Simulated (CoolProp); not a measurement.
A single-stage vapour-compression cycle with the fluid: evaporating at 244.15 K (dew point), condensing at 266.15 K (bubble point), superheat 10 K, subcooling 5 K, compressor efficiency 0.75, no pressure losses. The same conditions are run with several fluids, on thermodynamics alone (safety and materials aside).

Values from CoolProp's reference Helmholtz-energy equation of state of each fluid (R236FA: Pan 2012; R142b: Lemmon 2006; R143a: Lemmon and Jacobsen 2000; ethylene: Smukala 2000; CH2F2 (R32): Tillner-Roth 1997; R1123: Akasaka 2020).

```
fluid        cooling COP  pressure ratio  discharge temperature (K)  refrigerating effect (kJ/kg)  volumetric capacity (kJ/m³)
-----------  -----------  --------------  -------------------------  ----------------------------  ---------------------------
R236FA              7.96            2.91                      281.6                           160                          322
R142b               7.92            2.63                      291.2                           221                          449
R143a               7.76            2.21                      287.7                           198                         1900
ethylene            6.36            1.75                      296.1                           291                         9910
CH2F2 (R32)         7.54            2.27                      311.9                           337                         2530
R1123               7.62            2.11                      290.0                           185                         3270
```
